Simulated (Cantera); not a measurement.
**Thermodynamics of sublimation and decomposition of ceramics, feed SiC + Si + N2**

Feed: 1 mol SiC, 0.051 mol Si, a varied amount of N2, held at 1.33 mbar.

Method: chemical equilibrium by Gibbs-energy minimisation in Cantera with the NASA 1993 tables (ideal gas, pure condensed phases). Candidate condensed phases: C, Si, SiC, Si3N4; 20 gas species. Equilibrium is a limit: real reactors are often held back by kinetics, nucleation or transport.

Map the stable condensed phases over T = 2423, 2473, 2523, 2573, 2623, 2673, 2723, 2773, 2823 K and n(N2) in mol = 0.046, 0.065, 0.093, 0.13, 0.19, 0.26, 0.37, 0.53, 0.75, 1.1, 1.5.


```
T in K \ n(N2) in mol
         0.046 0.065 0.093  0.13  0.19  0.26  0.37  0.53  0.75   1.1   1.5
   2823      A     A     A     A     A     A     A     A     B     B     B
   2773      A     A     A     A     A     A     A     A     A     A     A
   2723      A     A     A     A     A     A     A     A     A     A     A
   2673      A     A     A     A     A     A     A     A     A     A     A
   2623      A     A     A     A     A     A     A     A     A     A     A
   2573      A     A     A     A     A     A     A     A     A     A     A
   2523      A     A     A     A     A     A     A     A     A     A     A
   2473      C     C     C     A     A     A     A     A     A     A     A
   2423      D     D     C     C     C     C     C     C     C     A     A
```
A: C; B: gas only; C: C + SiC; D: SiC.
